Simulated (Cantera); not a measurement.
**SiCl4 + C2H2 + H2 (silicon carbide growth)**

Feed: 1 mol SiCl4, 0.27 mol C2H2, 6.6 mol H2.

These are equilibrium values from Cantera (NASA tables, ideal gas, pure condensed phases), not measurements of a reactor. Candidate condensed phases: C, C6H6, C7H8, C8H18, Si, SiC; 109 gas species. The tables' values for SiCl3 are old estimates. Equilibrium is a limit: real reactors are often held back by kinetics, nucleation or transport.

Stable condensed phases:

```
T in °C \ P in Pa
            100    320   1000   3200  10000  32000 100000
   1952       A      B      C      C      C      C      C
   1902       B      C      C      C      C      C      C
   1852       B      C      C      C      C      C      C
   1802       C      C      C      C      C      C      C
   1752       C      C      C      C      C      C      C
   1702       C      C      C      C      C      C      C
   1652       C      C      C      C      C      C      C
   1602       C      C      C      C      C      C      C
   1552       C      C      C      C      C      C      C
```

A: C; B: C + SiC; C: SiC.
